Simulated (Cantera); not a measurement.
**Si + HBr + N2 (silicon etching in halogen gases)**

Charge: 1 mol Si, 1.4 mol HBr, 0.69 mol N2, equilibrated at 0.130 bar.

Cantera equilibrium calculation (NASA polynomials, part measured and part estimated; ideal gas, pure solids and liquids). Candidate condensed phases: Br2, Si, Si3N4; 28 gas species. N2 is the only nitrogen source here; it is nearly inert below about 1500 K, so the nitride shown seldom forms there in practice. The tables' values for SiBr3, SiBr are old estimates; treat these amounts as uncertain. Equilibrium is a limit: real reactors are often held back by kinetics, nucleation or transport.

```csv
T (K),x HBr,x H2,x SiBr2,x N2,x SiBr4,x SiBr3,x Br,n Si3N4(s)
750,0.537,0.243,2.91e-11,0.0981,0.122,3.32e-8,2.68e-8,0.278
850,0.550,0.236,5.33e-9,0.0957,0.118,8.10e-7,4.83e-7,0.279
950,0.560,0.231,3.21e-7,0.0940,0.115,1.00e-5,4.75e-6,0.281
1050,0.566,0.227,8.75e-6,0.0928,0.113,7.63e-5,3.03e-5,0.281
1150,0.571,0.224,0.000132,0.0920,0.111,0.000405,0.000140,0.282
1250,0.573,0.222,0.00127,0.0919,0.109,0.00162,0.000509,0.282
1350,0.569,0.220,0.00839,0.0939,0.101,0.00503,0.00152,0.280
1450,0.547,0.217,0.0377,0.103,0.0790,0.0115,0.00377,0.272
1550,0.485,0.218,0.106,0.125,0.0407,0.0164,0.00760,0.250
1650,0.386,0.236,0.185,0.155,0.0116,0.0135,0.0120,0.218
```
x: gas mole fraction; n: condensed amount in mol.

From 750 K to 1650 K the condensed part is Si3N4(s). The main Si-bearing gas is SiBr4 at 750 K and SiBr2 at 1650 K. The share of Si in condensed phases is highest at 1150 K (84.6 %) and lowest at 1650 K (65.5 %).
